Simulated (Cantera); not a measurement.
Input: 1 mol TiO2, 1.8 mol CH4, a varied amount of N2, equilibrated at 2548 K and 0.133 bar.

Cantera equilibrium calculation (NASA polynomials, part measured and part estimated; ideal gas, pure solids and liquids). Candidate condensed phases: C, C6H6, C7H8, C8H18, H2O, Ti, TiC, TiN, TiO, TiO2, Ti2O3, Ti3O5, Ti4O7; 139 gas species. Mutual solubility and eutectic melting of coexisting phases are not modelled. TiN, TiO: taken at fixed stoichiometry. Condensed phases not in the tables: solid solutions among these carbides, nitrides and lower oxides. The numbers say what is thermodynamically allowed, not how fast it happens.

Q: At 1.5 mol N2, list the 7 most abundant gas species with their mole fractions, and the condensed phases.

A: H2 0.504, CO 0.267, N2 0.164, H 0.0601, TiO 0.00365, Ti 0.00161, H2O 0.000226. Condensed: TiN(s) + TiO(l).
